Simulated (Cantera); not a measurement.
A Cantera script and what it prints.

```python
import numpy as np
import cantera as ct

gas_names = """
    SO3 O3 SF6 Mg
""".split()
cond_names = """
    MgF2(s) MgF2(L)
""".split()


# ... load() reads the species with a 1 bar reference pressure and builds the phases ...
species = {s.name: s for s in load("nasa_gas.yaml", gas_names) + load("nasa_condensed.yaml", cond_names)}
# Each term lists the table entries of one substance; the one whose range holds T is used.
reactions = {
    'SO3(g) + 3 MgF2 = O3(g) + SF6(g) + 3 Mg(g)':
        [(-1, ['SO3']), (-3, ['MgF2(s)', 'MgF2(L)']), (1, ['O3']), (1, ['SF6']), (3, ['Mg'])],
}


def pick(names, T):
    return next(species[n] for n in names if species[n].thermo.min_temp <= T <= species[n].thermo.max_temp)


results = []
for label, terms in reactions.items():
    print(label)
    print("     T/K   dH/kJ  dS/(J/K)   dG/kJ   log10 K")
    for T in [300, 2350, 2425, 2500, 2575, 2650, 2725, 2800, 2875, 2950]:
        used = [(nu, pick(names, T)) for nu, names in terms]
        dH = sum(nu * s.thermo.h(T) for nu, s in used) / 1e6
        dS = sum(nu * s.thermo.s(T) for nu, s in used) / 1e3
        dG = dH - T * dS / 1e3
        logK = -dG * 1e6 / (ct.gas_constant * T * np.log(10))
        results.append((label, T, dH, dS, dG, logK, [s.name for _, s in used]))
        print(f"{T:8g} {dH:8.1f} {dS:8.1f} {dG:8.1f} {logK:8.2f}")
```

Result:

```
SO3(g) + 3 MgF2 = O3(g) + SF6(g) + 3 Mg(g)
     T/K   dH/kJ  dS/(J/K)   dG/kJ   log10 K
     300   3131.1    547.8   2966.8  -516.55
    2350   2829.6    323.4   2069.6   -46.00
    2425   2824.3    321.2   2045.4   -44.06
    2500   2819.2    319.1   2021.4   -42.23
    2575   2814.2    317.1   1997.6   -40.52
    2650   2809.3    315.3   1973.9   -38.91
    2725   2804.6    313.5   1950.3   -37.38
    2800   2799.9    311.8   1926.8   -35.94
    2875   2795.4    310.2   1903.5   -34.58
    2950   2791.0    308.7   1880.3   -33.29
```

Source: NASA polynomial tables (part measured, part estimated), evaluated in Cantera. Condensed species are held in their standard states even where they would react or evaporate.
